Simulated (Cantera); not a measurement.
Charge: 1 mol CO, 0.65 mol NH₃, 2.8 mol H₂, at 1725 K and 0.533 Torr.

Equilibrium computed with Cantera from the NASA thermochemical tables; the gas is ideal and each condensed phase is pure. Candidate condensed phases: C, C₆H₆, C₇H₈, C₈H₁₈, H₂O; 136 gas species. The numbers say what is thermodynamically allowed, not how fast it happens.

Base state: H₂ 0.735, CO 0.195, N₂ 0.0635, H 0.00598 (mole fractions); condensed: gas only.

What changes in the equilibrium state with this change: temperature from 1725 K to 1423.15 K?


```json
[
 {"species": "H₂", "before": "0.735", "after": "0.740"},
 {"species": "CO", "before": "0.195", "after": "0.196"},
 {"species": "N₂", "before": "0.0635", "after": "0.0637"},
 {"species": "H", "before": "0.00598", "after": "0.000215"}
]
```
